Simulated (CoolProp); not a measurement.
n-dodecane at 356.04 K and 0.167 MPa flows at 0.057 m/s in a round tube of 1 mm bore and 15 µm roughness, fully developed (64/Re and Nu = 3.66 if laminar; Colebrook and Gnielinski if turbulent). Each further row changes one setting.

The numbers come from the reference Helmholtz-energy equation of state, Lemmon 2004 in CoolProp. It is a short technical equation, of lower accuracy than the large ones.

```tsv
case	Reynolds number	Darcy friction factor	pressure drop (Pa/m)	heat-transfer coefficient (W/(m² K))	mass flow (kg/h)
as stated	65.8	…	1110	447	…
velocity 0.114 m/s	132	0.486	2220	447	0.227
diameter 2 mm	132	0.486	…	224	0.453
```

Problem. What belongs in the gaps?

Solution. 
- as stated, Darcy friction factor: 0.973
- as stated, mass flow (kg/h): 0.113
- diameter 2 mm, pressure drop (Pa/m): 278

Viscosity comes from a separate model (Huber 2004). Thermal conductivity comes from a separate model (Huber 2004).
